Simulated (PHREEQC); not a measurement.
Acid mine or pickling water: an equilibrium model

Synthetic water in mg/L, 65 °C, pH 2.2, pe 8.5:

| constituent | mg/L |
|---|---|
| Na | 1650 |
| K | 13.4 |
| Ca | 43.1 |
| Mg | 49.9 |
| Cl | 712 |
| S(6) as SO4 | 5260 |
| Al | 433 |
| Si as SiO2 | 1.94 |

Na is adjusted to close the charge balance.
Valence states are taken as typed.

Equilibrium calculation in PHREEQC: ion-association model, phreeqc.dat.

Question: Give the saturation index SI = log(IAP/K) of Gypsum (CaSO4:2H2O), Halite (NaCl), Quartz (SiO2), Chalcedony (SiO2), SiO2(a) (SiO2), Gibbsite (Al(OH)3), before anything precipitates. Which could form?

Answer: Gypsum -1.12; Halite -4.83; Quartz -1.01; Chalcedony -1.33; SiO2(a) -2.05; Gibbsite -3.12. All of them are undersaturated. (pH 2.20.)

Constants without temperature data keep their 25 °C values here.

A positive SI says that a solid can form, not how fast.
